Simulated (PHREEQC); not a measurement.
Part of a PHREEQC output (ion-association model, wateq4f.dat) (species under 1e-09 mol/kgw left out):

```
Initial solution 1.

-----------------------------Solution composition------------------------------

	Elements           Molality       Moles

	B                 2.700e-03   2.700e-03
	C(4)              1.700e-03   1.700e-03
	F                 1.080e-02   1.080e-02
	Na                3.550e-03   3.550e-03
	P                 1.500e-04   1.500e-04

----------------------------Description of solution----------------------------

                                       pH  =   3.212      Charge balance
                                       pe  =   4.000
                        Activity of water  =   1.000
                 Ionic strength (mol/kgw)  =   4.200e-03
                       Mass of water (kg)  =   1.000e+00
                 Total alkalinity (eq/kg)  =  -7.400e-03
                       Total CO2 (mol/kg)  =   1.700e-03
                       Temperature (°C)  =  33.00
                  Electrical balance (eq)  =   7.465e-14
 Percent error, 100*(Cat-|An|)/(Cat+|An|)  =   0.00
                               Iterations  =  10
                                  Total H  = 1.110197e+02
                                  Total O  = 5.551403e+01

----------------------------Distribution of species----------------------------

                                               Log       Log       Log    mole V
   Species          Molality    Activity  Molality  Activity     Gamma  cm³/mol

   H+              6.547e-04   6.136e-04    -3.184    -3.212    -0.028      0.00
   H2O             5.551e+01   9.998e-01     1.744    -0.000     0.000     18.11
B             2.700e-03
   BF4-            1.227e-03   1.140e-03    -2.911    -2.943    -0.032     (0)
   H3BO3           1.085e-03   1.086e-03    -2.965    -2.964     0.000     (0)
   BF3OH-          2.199e-04   2.043e-04    -3.658    -3.690    -0.032     (0)
   BF2(OH)2-       1.671e-04   1.553e-04    -3.777    -3.809    -0.032     (0)
   BF(OH)3-        1.138e-06   1.058e-06    -5.944    -5.976    -0.032     (0)
   H2BO3-          1.263e-09   1.174e-09    -8.899    -8.930    -0.032     (0)
C(4)          1.700e-03
   CO2             1.699e-03   1.700e-03    -2.770    -2.769     0.000     (0)
   HCO3-           1.432e-06   1.336e-06    -5.844    -5.874    -0.030     (0)
   NaHCO3          2.480e-09   2.483e-09    -8.606    -8.605     0.000     (0)
F             1.080e-02
   F-              2.423e-03   2.255e-03    -2.616    -2.647    -0.031     (0)
   HF              2.400e-03   2.402e-03    -2.620    -2.619     0.000     (0)
   BF4-            1.227e-03   1.140e-03    -2.911    -2.943    -0.032     (0)
   BF3OH-          2.199e-04   2.043e-04    -3.658    -3.690    -0.032     (0)
   BF2(OH)2-       1.671e-04   1.553e-04    -3.777    -3.809    -0.032     (0)
   HF2-            2.358e-05   2.195e-05    -4.627    -4.659    -0.031     (0)
   H2F2            1.121e-05   1.122e-05    -4.950    -4.950     0.000     (0)
   NaF             4.284e-06   4.288e-06    -5.368    -5.368     0.000     (0)
   BF(OH)3-        1.138e-06   1.058e-06    -5.944    -5.976    -0.032     (0)
Na            3.550e-03
   Na+             3.546e-03   3.305e-03    -2.450    -2.481    -0.031     (0)
   NaF             4.284e-06   4.288e-06    -5.368    -5.368     0.000     (0)
   NaHCO3          2.480e-09   2.483e-09    -8.606    -8.605     0.000     (0)
P             1.500e-04
   H2PO4-          1.373e-04   1.281e-04    -3.862    -3.892    -0.030     (0)
   H3PO4           1.269e-05   1.270e-05    -4.897    -4.896     0.000     (0)
   HPO4-2          1.790e-08   1.354e-08    -7.747    -7.868    -0.121     (0)

------------------------------Saturation indices-------------------------------

  Phase               SI** log IAP   log K(306 K,   1 atm)

  CO2(g)           -1.21     -2.77   -1.56  CO2
  H2(g)           -14.42    -17.61   -3.18  H2
  H2O(g)           -1.31     -0.00    1.31  H2O
  Nahcolite        -7.88     -8.36   -0.48  NaHCO3
  Natron          -16.88    -17.89   -1.01  Na2CO3:10H2O
  O2(g)           -51.70    -54.65   -2.95  O2
  Thermonatrite   -17.96    -17.89    0.07  Na2CO3:H2O
  Trona           -25.11    -26.25   -1.14  NaHCO3:Na2CO3:2H2O

**For a gas, SI = log10(fugacity). Fugacity = pressure * phi / 1 atm.
  For ideal gases, phi = 1.
```

Question: What share of the P does its main species hold, and what mean charge does dissolved P carry?

Answer: H2PO4- holds 92 % of the P; over all its species the charge per P is -0.92.

Precipitation was switched off in this run. H3PO4, which wateq4f.dat lacks, is added to it with the constant of phreeqc.dat. Real BF4- forms and hydrolyses slowly; the run takes it at equilibrium. Rows of some solids may be left out of the saturation table. The pe isn't typed and stays at its default of 4, so the indices of metals, sulfur and redox gases mean little. Solids whose constants lack an enthalpy keep their 25 °C log K in the table.
